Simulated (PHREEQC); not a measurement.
Part of a PHREEQC output (ion-association model, phreeqc.dat) (species under 1e-09 mol/kgw left out):

```
Initial solution 1.

-----------------------------Solution composition------------------------------

	Elements           Molality       Moles

	Cl                5.040e-03   5.040e-03
	Cu(2)             4.700e-04   4.700e-04

----------------------------Description of solution----------------------------

                                       pH  =   2.419      Charge balance
                                       pe  =   4.000
    Specific Conductance (µS/cm,  45°C)  = 2633
                        Density (g/cm³)  =   0.99034
                               Volume (L)  =   1.00997
                        Activity of water  =   1.000
                 Ionic strength (mol/kgw)  =   5.487e-03
                       Mass of water (kg)  =   1.000e+00
                 Total alkalinity (eq/kg)  =  -4.100e-03
                       Temperature (°C)  =  45.00
                  Electrical balance (eq)  =   1.419e-17
 Percent error, 100*(Cat-|An|)/(Cat+|An|)  =   0.00
                               Iterations  =  10
                                  Total H  = 1.110165e+02
                                  Total O  = 5.550622e+01

----------------------------Distribution of species----------------------------

                                               Log       Log       Log    mole V
   Species          Molality    Activity  Molality  Activity     Gamma  cm³/mol

   H+              4.100e-03   3.808e-03    -2.387    -2.419    -0.032      0.00
   H2O             5.551e+01   9.998e-01     1.744    -0.000     0.000     18.19
Cl            5.040e-03
   Cl-             5.029e-03   4.630e-03    -2.299    -2.334    -0.036     18.32
   CuCl+           1.134e-05   1.045e-05    -4.945    -4.981    -0.036     -3.34
   CuCl2           3.176e-08   3.180e-08    -7.498    -7.498     0.001     49.01
Cu(2)         4.700e-04
   Cu+2            4.586e-04   3.348e-04    -3.339    -3.475    -0.137    -26.82
   CuCl+           1.134e-05   1.045e-05    -4.945    -4.981    -0.036     -3.34
   CuCl2           3.176e-08   3.180e-08    -7.498    -7.498     0.001     49.01

------------------------------Saturation indices-------------------------------

  Phase               SI** log IAP   log K(318 K,   1 atm)

  H2(g)           -12.94    -16.07   -3.13  H2
  H2O(g)           -1.03     -0.00    1.03  H2O
  O2(g)           -51.18    -54.19   -3.01  O2

**For a gas, SI = log10(fugacity). Fugacity = pressure * phi / 1 atm.
  For ideal gases, phi = 1.
```

Q: What share of the Cu does its main species hold, and what mean charge does dissolved Cu carry?

A: Cu+2 holds 98 % of the Cu; over all its species the charge per Cu is 1.98.

No solid was allowed to form. At this temperature some constants are extrapolated from 25 °C, and those without enthalpy data are left unchanged. Rows of some solids may be left out of the saturation table. The pe isn't typed and stays at its default of 4, so the indices of metals, sulfur and redox gases mean little. Solids whose constants lack an enthalpy keep their 25 °C log K in the table.
